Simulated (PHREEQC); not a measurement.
Part of a PHREEQC output (ion-association model, wateq4f.dat) (species under 1e-09 mol/kgw left out):

```
Initial solution 1.

-----------------------------Solution composition------------------------------

	Elements           Molality       Moles

	B                 2.574e-06   2.574e-06
	Ca                1.501e-03   1.501e-03
	Cl                3.472e-03   3.472e-03
	K                 5.554e-06   5.554e-06
	Mg                1.597e-03   1.597e-03
	Na                4.483e-03   4.483e-03
	S(6)              4.104e-03   4.104e-03

----------------------------Description of solution----------------------------

                                       pH  =   3.610
                                       pe  =  12.400
                        Activity of water  =   1.000
                 Ionic strength (mol/kgw)  =   1.568e-02
                       Mass of water (kg)  =   1.000e+00
                 Total alkalinity (eq/kg)  =  -3.290e-04
                       Temperature (°C)  =  25.00
                  Electrical balance (eq)  =  -6.673e-04
 Percent error, 100*(Cat-|An|)/(Cat+|An|)  =  -3.37
                               Iterations  =   4
                                  Total H  = 1.110128e+02
                                  Total O  = 5.552264e+01

----------------------------Distribution of species----------------------------

                                               Log       Log       Log    mole V
   Species          Molality    Activity  Molality  Activity     Gamma  cm³/mol

   H+              2.733e-04   2.455e-04    -3.563    -3.610    -0.047      0.00
   H2O             5.551e+01   9.997e-01     1.744    -0.000     0.000     18.07
B             2.574e-06
   H3BO3           2.574e-06   2.583e-06    -5.589    -5.588     0.002     (0)
Ca            1.501e-03
   Ca+2            1.199e-03   7.405e-04    -2.921    -3.130    -0.209     (0)
   CaSO4           3.011e-04   3.022e-04    -3.521    -3.520     0.002     (0)
   CaHSO4+         4.925e-07   4.345e-07    -6.308    -6.362    -0.054     (0)
Cl            3.472e-03
   Cl-             3.472e-03   3.055e-03    -2.459    -2.515    -0.056     (0)
K             5.554e-06
   K+              5.476e-06   4.818e-06    -5.262    -5.317    -0.056     (0)
   KSO4-           7.808e-08   6.923e-08    -7.107    -7.160    -0.052     (0)
Mg            1.597e-03
   Mg+2            1.231e-03   7.673e-04    -2.910    -3.115    -0.205     (0)
   MgSO4           3.665e-04   3.678e-04    -3.436    -3.434     0.002     (0)
Na            4.483e-03
   Na+             4.438e-03   3.922e-03    -2.353    -2.406    -0.054     (0)
   NaSO4-          4.534e-05   4.020e-05    -4.344    -4.396    -0.052     (0)
S(6)          4.104e-03
   SO4-2           3.336e-03   2.045e-03    -2.477    -2.689    -0.212     (0)
   MgSO4           3.665e-04   3.678e-04    -3.436    -3.434     0.002     (0)
   CaSO4           3.011e-04   3.022e-04    -3.521    -3.520     0.002     (0)
   HSO4-           5.525e-05   4.881e-05    -4.258    -4.312    -0.054     (0)
   NaSO4-          4.534e-05   4.020e-05    -4.344    -4.396    -0.052     (0)
   CaHSO4+         4.925e-07   4.345e-07    -6.308    -6.362    -0.054     (0)
   KSO4-           7.808e-08   6.923e-08    -7.107    -7.160    -0.052     (0)

------------------------------Saturation indices-------------------------------

  Phase               SI** log IAP   log K(298 K,   1 atm)

  Brucite         -12.74      4.10   16.84  Mg(OH)2
  Epsomite         -3.67     -5.81   -2.14  MgSO4:7H2O
  Gypsum           -1.24     -5.82   -4.58  CaSO4:2H2O
  H2(g)           -32.02    -35.17   -3.15  H2
  H2O(g)           -1.51     -0.00    1.51  H2O
  Halite           -6.50     -4.92    1.58  NaCl
  Mirabilite       -6.39     -7.50   -1.11  Na2SO4:10H2O
  O2(g)           -19.15    -22.04   -2.89  O2
  Portlandite     -18.71      4.09   22.80  Ca(OH)2
  Thenardite       -7.32     -7.50   -0.18  Na2SO4

**For a gas, SI = log10(fugacity). Fugacity = pressure * phi / 1 atm.
  For ideal gases, phi = 1.
```

Problem. What share of the Mg does its main species hold, and what mean charge does dissolved Mg carry?

Solution. Mg+2 holds 77 % of the Mg; over all its species the charge per Mg is 1.54.

This is a speciation only: nothing precipitates in the calculation. Species that the database lacks are ignored. Rows of some solids may be left out of the saturation table.
